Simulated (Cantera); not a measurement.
Standard-state values (1 bar) from the NASA 1993 polynomials, evaluated with Cantera. Values are per mole of reaction as written; species without (g) are pure solids or liquids, kept so even where they would boil at 1 bar. TaC: taken at fixed stoichiometry.

2 TaO₂(g) + C₂H₅OH(g) + H₂O₂(g) → Ta₂O₅ + 2 CH₃OH(g)

| T (K) | ΔH° (kJ) | ΔS° (J/K) | ΔG° (kJ) | log10 K | condensed phases |
|---|---|---|---|---|---|
| 1500 | ___ | ___ | ___ | ___ | Ta₂O₅(s) |
| 1575 | -1621.8 | -390.5 | -1006.6 | 33.38 | Ta₂O₅(s) |
| 1650 | ___ | ___ | ___ | ___ | Ta₂O₅(s) |
| 1725 | -1613.5 | -385.5 | -948.4 | 28.72 | Ta₂O₅(s) |
| 1800 | -1609.2 | -383.1 | -919.6 | 26.69 | Ta₂O₅(s) |
| 1875 | ___ | ___ | ___ | ___ | Ta₂O₅(s) |
| 1950 | -1600.6 | -378.5 | -862.5 | 23.10 | Ta₂O₅(s) |
| 2025 | ___ | ___ | ___ | ___ | Ta₂O₅(s) |
| 2100 | -1469.9 | -315.0 | -808.5 | 20.11 | Ta₂O₅(l) |
| 2175 | -1462.2 | -311.4 | -785.0 | 18.85 | Ta₂O₅(l) |

Q: Complete the blanks.

A: 
- 1500, ΔH° (kJ): -1625.8
- 1500, ΔS° (J/K): -393.2
- 1500, ΔG° (kJ): -1036.0
- 1500, log10 K: 36.08
- 1650, ΔH° (kJ): -1617.6
- 1650, ΔS° (J/K): -388.0
- 1650, ΔG° (kJ): -977.5
- 1650, log10 K: 30.94
- 1875, ΔH° (kJ): -1605.0
- 1875, ΔS° (J/K): -380.8
- 1875, ΔG° (kJ): -891.0
- 1875, log10 K: 24.82
- 2025, ΔH° (kJ): -1596.3
- 2025, ΔS° (J/K): -376.3
- 2025, ΔG° (kJ): -834.2
- 2025, log10 K: 21.52
